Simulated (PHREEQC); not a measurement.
Part of a PHREEQC output (Pitzer model, pitzer.dat) (species under 1e-09 mol/kgw left out):

```
Initial solution 1.

-----------------------------Solution composition------------------------------

	Elements           Molality       Moles

	C(4)              4.900e-04   4.900e-04
	Li                9.800e-04   9.800e-04

----------------------------Description of solution----------------------------

                                       pH  =  10.219      Charge balance
                                       pe  =   4.000
    Specific Conductance (µS/cm,  30°C)  = 143
                        Density (g/cm³)  =   0.99568
                               Volume (L)  =   1.00438
                        Activity of water  =   1.000
                 Ionic strength (mol/kgw)  =   1.217e-03
                       Mass of water (kg)  =   1.000e+00
                 Total alkalinity (eq/kg)  =   9.800e-04
                       Total CO2 (mol/kg)  =   4.900e-04
                       Temperature (°C)  =  30.00
                  Electrical balance (eq)  =   4.226e-14
 Percent error, 100*(Cat-|An|)/(Cat+|An|)  =   0.00
                               Iterations  =  12
                         Gamma iterations  =   3
                      Osmotic coefficient  =   0.98115
                         Density of water  =   0.99564
                                  Total H  = 1.110129e+02
                                  Total O  = 5.550794e+01

----------------------------Distribution of species----------------------------

                                                    MacInnes  MacInnes
                                MacInnes       Log       Log       Log    mole V
   Species          Molality    Activity  Molality  Activity     Gamma  cm³/mol

   OH-             2.527e-04   2.428e-04    -3.597    -3.615    -0.017     -3.95
   H2O             5.551e+01   1.000e+00     1.744    -0.000     0.000     18.09
C(4)          4.900e-04
   HCO3-           2.527e-04   2.427e-04    -3.597    -3.615    -0.018     25.08
   CO3-2           2.373e-04   2.019e-04    -3.625    -3.695    -0.070     -3.32
   CO2             3.049e-08   3.049e-08    -7.516    -7.516    -0.000     34.68
Li            9.800e-04
   Li+             9.800e-04   9.408e-04    -3.009    -3.026    -0.018     -1.54

------------------------------Saturation indices-------------------------------

  Phase               SI** log IAP   log K(303 K,   1 atm)

  CO2(g)           -5.99     -7.52   -1.52  CO2
  H2O(g)           -1.38     -0.00    1.38  H2O

**For a gas, SI = log10(fugacity). Fugacity = pressure * phi / 1 atm.
  For ideal gases, phi = 1.
```

Question: What share of the C does its main species hold, and what mean charge does dissolved C carry?

Answer: HCO3- holds 52 % of the C; over all its species the charge per C is -1.48.

This is a speciation only: nothing precipitates in the calculation. Complexes and solids missing from the database can't appear. Rows of some solids may be left out of the saturation table. The pe isn't typed and stays at its default of 4, so the indices of metals, sulfur and redox gases mean little.
